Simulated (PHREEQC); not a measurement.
Predominance of Mn at 25 °C: total Mn 2e-06 mol/kgw, in an inert sodium salt; pH is set by adding NaOH or an inert acid, and the ionic strength runs from 0.10 to 0.24 mol/kgw over the map. No CO2 enters from the air. The second axis is pe, inside the stability field of water, with full redox equilibrium. Solids allowed: Pyrochroite, Pyrolusite, Manganite, Hausmannite, Bixbyite. Others were left out.  Each point names the form that holds most of the Mn.

The numbers come from PHREEQC with the ion-association model, wateq4f.dat.

Problem. Which form predominates at each of these points? (1) pH 13, pe -10 (Eh -0.59 V); (2) pH 13, pe -8.5 (Eh -0.50 V); (3) pH 1, pe 17 (Eh 1.01 V); (4) pH 13, pe 5 (Eh 0.30 V); (5) pH 12, pe -2.5 (Eh -0.15 V); (6) pH 13, pe -1 (Eh -0.06 V); (7) pH 3, pe 15.5 (Eh 0.92 V).

Solution. (1) Pyrochroite (solid); (2) Pyrochroite (solid); (3) Mn+2; (4) Pyrolusite (solid); (5) Hausmannite (solid); (6) Hausmannite (solid); (7) Mn+2.

Phases and species missing from the database can't appear, and slow reactions may keep a real system off this map.
